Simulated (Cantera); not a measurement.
Dilute partial oxidation

An isothermal, constant-pressure homogeneous reactor starts with C₂H₆ : O₂ : N₂ = 0.0062 : 0.037 : 1 (molar parts), at 1298 K and 8.70 bar.

Model: GRI-Mech 3.0 (53 species, 325 reactions), integrated in Cantera. The temperature is held fixed by assumption; the heat of reaction is taken as removed at once.

```
t (s)       x C₂H₆    x O₂     x NO     x NO₂     x N₂O
--------  --------  ------  -------  --------  --------
6.00e-5    0.00590  0.0354   <1e-12    <1e-12  1.50e-10
0.000360  0.000220  0.0277  1.45e-9  1.41e-10   3.17e-8
0.00216     <1e-12  0.0167  3.53e-8   4.37e-9   9.53e-7
0.0129      <1e-12  0.0148  5.90e-8   1.70e-8   1.65e-6
0.0775      <1e-12  0.0146  8.19e-8   1.90e-9   9.59e-7
0.464       <1e-12  0.0146  8.41e-8  7.13e-10   4.18e-8
2.78        <1e-12  0.0146  8.45e-8  7.17e-10   2.46e-8
16.7        <1e-12  0.0146  8.62e-8  7.31e-10   2.46e-8
100         <1e-12  0.0146  9.66e-8  8.20e-10   2.46e-8
```
x: mole fraction; the columns are a selection and need not sum to one.

Equilibrium at this temperature and pressure: C₂H₆ <1e-12, O₂ 0.0146, NO 0.000114, NO₂ 9.65e-7, N₂O 2.46e-8 (gas phase only).
